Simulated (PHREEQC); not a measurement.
Dissolve 0.12 mol/kgw KHCO3, 0.00059 mol/kgw Na2HPO4, 0.68 mol/kgw NaCl and 0.0098 mol/kgw HBr at 25 °C. Closed to the air; pH follows from the charge balance.

Equilibrium calculation in PHREEQC: ion-association model, wateq4f.dat.

### Question
The ionic strength comes out as 0.787 mol/kgw. What activity coefficients do H2PO4-, HPO4-2, K+, Cl-, Br- get?

### Answer
H2PO4- 0.67, HPO4-2 0.18, K+ 0.61, Cl- 0.61, Br- 0.76.

No solid was allowed to form. The ionic strength is past about 0.7 mol/kgw, beyond the range of this activity model, so the values are rough. H3PO4, which wateq4f.dat lacks, is added to it with the constant of phreeqc.dat.
